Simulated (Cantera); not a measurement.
Charge: 1 mol Pb, 5.1 mol NH3, 1.5 mol CO, at 0.000600 bar.

Cantera equilibrium calculation (NASA polynomials, part measured and part estimated; ideal gas, pure solids and liquids). Candidate condensed phases: C, C6H6, C7H8, C8H18, H2O, Pb, PbO, PbO2, Pb3O4; 139 gas species. The numbers say what is thermodynamically allowed, not how fast it happens. All values below are at 973 K.

Base state: H2 0.644, N2 0.215, CO 0.126, Pb 0.0146, CH4 3.20e-5, H2O 3.04e-5 (mole fractions); condensed: Pb(l).

Problem. What changes in the equilibrium state with this change: pressure from 0.000600 bar to 3.20 bar?

Solution. 
```csv
species,before,after
H2,0.644,0.522
N2,0.215,0.255
CH4,3.20e-5,0.0849
CO,0.126,0.0532
Pb,0.0146,2.73e-6
H2O,3.04e-5,0.0729
CO2,9.60e-6,0.0120
NH3,1.01e-7,0.000426
"Pb(l), mol",0.827,1.000
```
